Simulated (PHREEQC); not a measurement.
Predominance of Cd at 25 °C: total Cd 0.001 mol/kgw, in an inert sodium salt; pH is set by adding NaOH or an inert acid, and the ionic strength runs from 0.11 to 0.63 mol/kgw over the map. No CO2 enters from the air. The second axis is log10 of total C(4) in mol/kgw; Cd is present as Cd, under 0.21 atm of O2. Only these solids could form: Cd(OH)2, Otavite.  Each point names the form that holds most of the Cd.

Equilibrium calculation in PHREEQC: ion-association model, wateq4f.dat.

Question: Which form predominates at each of these points? (1) pH 3, log total C(4) -1.83; (2) pH 9, log total C(4) -2.25; (3) pH 10, log total C(4) -1.83; (4) pH 1, log total C(4) -2.67; (5) pH 13, log total C(4) -4.75.

Answer: (1) Cd+2; (2) Otavite (solid); (3) Otavite (solid); (4) Cd+2; (5) Cd(OH)2 (solid).

Phases and species missing from the database can't appear, and slow reactions may keep a real system off this map.
